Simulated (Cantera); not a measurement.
A closed system holds: 1 mol CO, 1.5 mol NH3, 38 mol H2, held at 1.00 bar.

These are equilibrium values from Cantera (NASA tables, ideal gas, pure condensed phases), not measurements of a reactor. Candidate condensed phases: C, C6H6, C7H8, C8H18, H2O; 136 gas species. The numbers say what is thermodynamically allowed, not how fast it happens. All values below are at 1475 K.

Base state: H2 0.958, CO 0.0235, N2 0.0179, H2O 0.000358, CH4 0.000346, HCN 1.50e-5, H 1.27e-5 (mole fractions); condensed: gas only.

What changes in the equilibrium state with this change: NH3 from 1.5 to 0.06 mol?


| species | before | after |
|---|---|---|
| H2 | 0.958 | 0.973 |
| CO | 0.0235 | 0.0252 |
| N2 | 0.0179 | 0.000765 |
| HCN | 1.50e-5 | 3.27e-6 |
| CH4 | 0.000346 | 0.000373 |
| H2O | 0.000358 | 0.000373 |
| H | 1.27e-5 | 1.28e-5 |
